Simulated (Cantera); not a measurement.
Cantera with NASA thermochemical tables; ideal gases at 1 bar, condensed phases pure. Values are per mole of reaction as written; species without (g) are pure solids or liquids, kept so even where they would boil at 1 bar.

Between 425 and 725 K, where is each reaction favourable under standard conditions?
- 4 H2(g) + 2 BN + Cl2(g) = 2 NH4Cl + 2 B


- 4 H2(g) + 2 BN + Cl2(g) = 2 NH4Cl + 2 B: ΔG° is 116 kJ at 425 K and 280 kJ at 725 K; it stays positive (K < 1). ΔH° is -110 kJ and ΔS° -538 J/K at 725 K.
